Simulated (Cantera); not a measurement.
Charge: 1 mol CH3OH, 0.15 mol NH3, equilibrated at 0.0220 bar.

Equilibrium computed with Cantera from the NASA thermochemical tables; the gas is ideal and each condensed phase is pure. Candidate condensed phases: C, C6H6, C7H8, C8H18, H2O; 169 gas species. Ions and electrons are included (thermal ionisation). Equilibrium is a limit: real reactors are often held back by kinetics, nucleation or transport.

**Question.** At 2227 °C, list the 4 most abundant gas species with their mole fractions, and the condensed phases.

**Answer.** H2 0.567, CO 0.284, H 0.128, N2 0.0213. Condensed: gas only.
